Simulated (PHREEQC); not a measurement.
Predominance of As at 25 °C: total As 9e-05 mol/kgw, C(4) 0.00022, in an inert sodium salt; pH is set by adding NaOH or an inert acid, and the ionic strength runs from 0.0019 to 0.14 mol/kgw over the map. No CO2 enters from the air. The second axis is pe, inside the stability field of water, with full redox equilibrium; C(-4) is shut off. The run lets Arsenolite, As_native precipitate or redissolve, and no other solid.  Each point names the form that holds most of the As.

Equilibrium calculation in PHREEQC: ion-association model, wateq4f.dat.

**Question.** At pe = 11, how does the predominant form change with pH (grid from 1 to 9, step 1)?

**Answer.** H3AsO4 (aq) at pH 1 to 2; H2AsO4- at pH 3 to 7; HAsO4-2 at pH 8 to 9.

**Question.** At pe = -4, how does the predominant form change with pH (grid from 5 to 13, step 1)?

**Answer.** As_native (solid) at pH 5 to 6; H3AsO3 (aq) at pH 7 to 9; HAsO4-2 at pH 10 to 11; AsO4-3 at pH 12 to 13.

Phases and species missing from the database can't appear, and slow reactions may keep a real system off this map.
